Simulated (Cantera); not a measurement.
Mixture: C₂H₄ : O₂ : N₂ = 1 : 2.5 : 16.2 (molar parts), equivalence ratio 1.2, at 1.80 bar, adiabatic and at constant pressure. Ignition delay is the time to a rise of 400 K.

Model: GRI-Mech 3.0 (53 species, 325 reactions), integrated in Cantera. GRI-Mech 3.0 was tuned for natural gas; its chemistry of ethylene as a main component is partial and can be far from experiment. Where the delays flatten at high temperature, the 400 K rule measures the pace of heat release, not the induction time.

**Question.** What does this change do: N2 16.2 to 22 parts?

**Answer.** 
```tsv
quantity	before	after
delay at 1100 K	13.0 ms	14.7 ms
delay at 1200 K	0.652 ms	0.699 ms
delay at 1300 K	97.5 µs	0.114 ms
delay at 1400 K	43.0 µs	53.2 µs
delay at 1500 K	25.6 µs	32.3 µs
apparent activation energy between 1450 and 1550 K	83 kJ/mol	80 kJ/mol
```

**Question.** What does this change do: pressure from 1.80 bar to 5.00 bar?

**Answer.** 
```csv
quantity,before,after
delay at 1100 K,13.0 ms,16.4 ms
delay at 1200 K,0.652 ms,0.953 ms
delay at 1300 K,97.5 µs,88.6 µs
delay at 1400 K,43.0 µs,22.1 µs
delay at 1500 K,25.6 µs,11.1 µs
apparent activation energy between 1450 and 1550 K,83 kJ/mol,100 kJ/mol
```
